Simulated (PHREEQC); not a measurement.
Part of a PHREEQC output (ion-association model, wateq4f.dat) (species under 1e-09 mol/kgw left out):

```
Initial solution 1.

-----------------------------Solution composition------------------------------

	Elements           Molality       Moles

	Cl                3.000e-01   3.000e-01
	Mg                2.200e-01   2.200e-01
	Na                3.600e-02   3.600e-02
	S(6)              8.800e-02   8.800e-02

----------------------------Description of solution----------------------------

                                       pH  =   6.466      Charge balance
                                       pe  =   4.000
                        Activity of water  =   0.990
                 Ionic strength (mol/kgw)  =   5.530e-01
                       Mass of water (kg)  =   1.000e+00
                 Total alkalinity (eq/kg)  =  -1.280e-15
                       Temperature (°C)  =  25.00
                  Electrical balance (eq)  =  -7.498e-12
 Percent error, 100*(Cat-|An|)/(Cat+|An|)  =  -0.00
                               Iterations  =   9
                                  Total H  = 1.110124e+02
                                  Total O  = 5.585822e+01

----------------------------Distribution of species----------------------------

                                               Log       Log       Log    mole V
   Species          Molality    Activity  Molality  Activity     Gamma  cm³/mol

   H+              4.488e-07   3.416e-07    -6.348    -6.466    -0.119      0.00
   OH-             4.646e-08   2.901e-08    -7.333    -7.537    -0.204     (0)
   H2O             5.551e+01   9.900e-01     1.744    -0.004     0.000     18.07
Cl            3.000e-01
   Cl-             3.000e-01   1.910e-01    -0.523    -0.719    -0.196     (0)
Mg            2.200e-01
   Mg+2            1.628e-01   4.730e-02    -0.788    -1.325    -0.537     (0)
   MgSO4           5.722e-02   6.499e-02    -1.242    -1.187     0.055     (0)
   MgOH+           6.975e-07   4.977e-07    -6.156    -6.303    -0.147     (0)
Na            3.600e-02
   Na+             3.494e-02   2.472e-02    -1.457    -1.607    -0.150     (0)
   NaSO4-          1.058e-03   7.261e-04    -2.975    -3.139    -0.164     (0)
S(6)          8.800e-02
   MgSO4           5.722e-02   6.499e-02    -1.242    -1.187     0.055     (0)
   SO4-2           2.972e-02   5.861e-03    -1.527    -2.232    -0.705     (0)
   NaSO4-          1.058e-03   7.261e-04    -2.975    -3.139    -0.164     (0)
   HSO4-           2.951e-07   1.947e-07    -6.530    -6.711    -0.181     (0)

------------------------------Saturation indices-------------------------------

  Phase               SI** log IAP   log K(298 K,   1 atm)

  Brucite          -5.24     11.60   16.84  Mg(OH)2
  Epsomite         -1.45     -3.59   -2.14  MgSO4:7H2O
  H2(g)           -20.93    -24.08   -3.15  H2
  H2O(g)           -1.51     -0.00    1.51  H2O
  Halite           -3.91     -2.33    1.58  NaCl
  Mirabilite       -4.38     -5.49   -1.11  Na2SO4:10H2O
  O2(g)           -41.33    -44.22   -2.89  O2
  Thenardite       -5.27     -5.45   -0.18  Na2SO4

**For a gas, SI = log10(fugacity). Fugacity = pressure * phi / 1 atm.
  For ideal gases, phi = 1.
```

What share of the S does its main species hold, and what mean charge does dissolved S carry?

MgSO4 holds 65 % of the S; over all its species the charge per S is -0.69.

Precipitation was switched off in this run. Rows of some solids may be left out of the saturation table. The pe isn't typed and stays at its default of 4, so the indices of metals, sulfur and redox gases mean little.
